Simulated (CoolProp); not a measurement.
A single-stage vapour-compression cycle with R1123: evaporating at 226.15 K (dew point), condensing at 255.15 K (bubble point), superheat 2 K, subcooling 5 K, compressor efficiency 0.85, no pressure losses. Each further row changes one setting.

Computed with CoolProp (reference Helmholtz-energy equation of state, Akasaka 2020).

| case | cooling COP | pressure ratio | discharge temperature (K) | refrigerating effect (kJ/kg) | volumetric capacity (kJ/m³) |
|---|---|---|---|---|---|
| as stated | 6.01 | 3.07 | 274.8 | 184 | 1690 |
| evaporating temperature 231.15 K | 7.57 | 2.48 | 271.1 | 187 | 2110 |
| condensing temperature 250.15 K | 7.43 | 2.59 | 267.3 | 191 | 1750 |
| subcooling 10 K | 6.23 | 3.07 | 274.8 | 191 | 1750 |
| superheat 12 K | 5.94 | 3.07 | 285.2 | 192 | 1670 |
| compressor efficiency 0.75 | 5.30 | 3.07 | 279.4 | 184 | 1690 |
